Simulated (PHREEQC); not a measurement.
PHREEQC input (ion-association model, phreeqc.dat):

```
SOLUTION 1
  temp 80
  units mol/kgw
  pH 7 charge
  N(5) 0.0073
  Cl 0.2882
  Al 0.095
  Mg 0.0016
END
```

Output (species under 1e-12 mol/kgw left out):

```
Initial solution 1.

-----------------------------Solution composition------------------------------

	Elements           Molality       Moles

	Al                9.500e-02   9.500e-02
	Cl                2.882e-01   2.882e-01
	Mg                1.600e-03   1.600e-03
	N(5)              7.300e-03   7.300e-03

----------------------------Description of solution----------------------------

                                       pH  =   2.196      Charge balance
                                       pe  =   4.000
    Specific Conductance (µS/cm,  80°C)  = 56432
                        Density (g/cm³)  =   0.98338
                               Volume (L)  =   1.03042
                        Activity of water  =   0.993
                 Ionic strength (mol/kgw)  =   5.795e-01
                       Mass of water (kg)  =   1.000e+00
                 Total alkalinity (eq/kg)  =  -7.300e-03
                       Temperature (°C)  =  80.00
                  Electrical balance (eq)  =   3.348e-13
 Percent error, 100*(Cat-|An|)/(Cat+|An|)  =   0.00
                               Iterations  =  13
                                  Total H  = 1.110223e+02
                                  Total O  = 5.552942e+01

----------------------------Distribution of species----------------------------

                                               Log       Log       Log    mole V
   Species          Molality    Activity  Molality  Activity     Gamma  cm³/mol

   H+              8.606e-03   6.364e-03    -2.065    -2.196    -0.131      0.00
   OH-             6.811e-11   4.023e-11   -10.167   -10.395    -0.229     -2.85
   H2O             5.551e+01   9.932e-01     1.744    -0.003     0.000     18.54
Al            9.500e-02
   Al+3            9.371e-02   6.196e-03    -1.028    -2.208    -1.180    -43.64
   AlOH+2          1.277e-03   2.392e-04    -2.894    -3.621    -0.728    -28.53
   Al(OH)2+        1.457e-05   9.587e-06    -4.836    -5.018    -0.182     (0)
   Al(OH)3         3.121e-09   3.567e-09    -8.506    -8.448     0.058     (0)
   Al(OH)4-        6.962e-12   4.379e-12   -11.157   -11.359    -0.201     (0)
Cl            2.882e-01
   Cl-             2.882e-01   1.757e-01    -0.540    -0.755    -0.215     18.43
Mg            1.600e-03
   Mg+2            1.600e-03   3.983e-04    -2.796    -3.400    -0.604    -22.13
   MgOH+           2.173e-11   1.494e-11   -10.663   -10.826    -0.163     (0)
N(5)          7.300e-03
   NO3-            7.300e-03   4.150e-03    -2.137    -2.382    -0.245     32.95

------------------------------Saturation indices-------------------------------

  Phase               SI** log IAP   log K(353 K,   1 atm)

  Al(OH)3(a)       -3.40      4.37    7.77  Al(OH)3
  Gibbsite         -1.14      4.37    5.51  Al(OH)3
  H2(g)           -12.61    -15.74   -3.13  H2
  H2O(g)           -0.34     -0.00    0.33  H2O
  O2(g)           -42.81    -45.91   -3.11  O2

**For a gas, SI = log10(fugacity). Fugacity = pressure * phi / 1 atm.
  For ideal gases, phi = 1.
```

Precipitation was switched off in this run. At this temperature some constants are extrapolated from 25 °C, and those without enthalpy data are left unchanged. Rows of some solids may be left out of the saturation table. The pe isn't typed and stays at its default of 4, so the indices of metals, sulfur and redox gases mean little. Solids whose constants lack an enthalpy keep their 25 °C log K in the table.
